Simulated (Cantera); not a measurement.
# Adiabatic ignition

An adiabatic, constant-volume homogeneous reactor starts with 2.52 % C₂H₄, 20.5 % O₂, 77.0 % N₂, equivalence ratio 0.37, at 1098 K and 80000 Pa.

Model: GRI-Mech 3.0 (53 species, 325 reactions), integrated in Cantera. GRI-Mech 3.0 was tuned for natural gas; its chemistry of ethylene as a main component is partial and can be far from experiment.

| t (s) | T (K) | P (bar) | x C₂H₄ | x O₂ | x H | x CH₃ | x CO | x N₂O |
|---|---|---|---|---|---|---|---|---|
| 2.00e-6 | 1098 | 0.800 | 0.0252 | 0.205 | <1e-12 | <1e-12 | <1e-12 | <1e-12 |
| 7.48e-6 | 1098 | 0.800 | 0.0252 | 0.205 | <1e-12 | <1e-12 | <1e-12 | <1e-12 |
| 2.80e-5 | 1098 | 0.800 | 0.0252 | 0.205 | <1e-12 | <1e-12 | <1e-12 | <1e-12 |
| 0.000105 | 1098 | 0.800 | 0.0252 | 0.205 | <1e-12 | <1e-12 | 1.23e-12 | <1e-12 |
| 0.000391 | 1098 | 0.800 | 0.0252 | 0.205 | <1e-12 | 6.39e-12 | 1.49e-11 | <1e-12 |
| 0.00146 | 1098 | 0.800 | 0.0252 | 0.205 | 2.16e-11 | 8.98e-10 | 2.32e-9 | <1e-12 |
| 0.00547 | 2221 | 1.62 | <1e-12 | 0.128 | 5.95e-5 | <1e-12 | 0.000764 | 6.62e-7 |
| 0.0205 | 2219 | 1.62 | <1e-12 | 0.128 | 5.85e-5 | <1e-12 | 0.000755 | 6.59e-7 |
| 0.0765 | 2213 | 1.61 | <1e-12 | 0.126 | 5.57e-5 | <1e-12 | 0.000728 | 6.53e-7 |
| 0.286 | 2201 | 1.61 | <1e-12 | 0.124 | 5.08e-5 | <1e-12 | 0.000680 | 6.55e-7 |
| 1.07 | 2197 | 1.60 | <1e-12 | 0.123 | 4.90e-5 | <1e-12 | 0.000663 | 6.59e-7 |
| 4.00 | 2197 | 1.60 | <1e-12 | 0.123 | 4.90e-5 | <1e-12 | 0.000663 | 6.59e-7 |
x: mole fraction; the columns are a selection and need not sum to one.

The time of steepest temperature rise is 3.39 ms, the temperature at 4.00 s is 2197 K and the equilibrium temperature is 2197 K. The x(C₂H₄) at 4.00 s is <1e-12 (gas-phase equilibrium <1e-12), the x(O₂) at 4.00 s comes out as 0.123 (gas-phase equilibrium 0.123) and the x(H) at 4.00 s comes out as 4.90e-5 (gas-phase equilibrium 4.90e-5).
